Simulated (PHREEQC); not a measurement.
Acid mine or pickling water (model solution)

Synthetic water in mg/kgw, 25 °C, pH 3.47, pe 8.1:

```tsv
constituent	mg/kgw
Na	1890
K	86.8
Ca	13.8
Mg	190
Cl	964
S(6) as SO4	3740
Sr	78.4
Zn	3.71
Cu(2)	0.844
Mn(2)	4.31
```

Valence states are taken as typed.

Computed with PHREEQC (ion-association model, phreeqc.dat).

No solid was allowed to form.

Q: Estimate the ionic strength, specific conductance.

A: ionic strength 0.126 mol/kgw; specific conductance 8840 µS/cm.

Q: In which forms is Sr present?

A: Sr+2 58 %, SrSO4 42 % of the Sr.

Saturation is exceeded, for instance for Celestite; the values hold only as long as no solid forms.
